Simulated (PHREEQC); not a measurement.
Consider water at 76 °C with 54 mmol/kgw KCl, 14 mmol/kgw K2SO4 and 17 mmol/kgw KBr. Closed to the air; pH follows from the charge balance.

The numbers come from PHREEQC with the Pitzer model, pitzer.dat.

Question: Give the saturation index SI = log(IAP/K) of Sylvite (KCl), Arcanite (K2SO4), before anything precipitates. Which could form?

Answer: Sylvite -3.79; Arcanite -3.19. All of them are undersaturated.

Away from 25 °C the constants follow the database's enthalpies or fits; those with neither stay at their 25 °C values.

A positive SI says that a solid can form, not how fast.
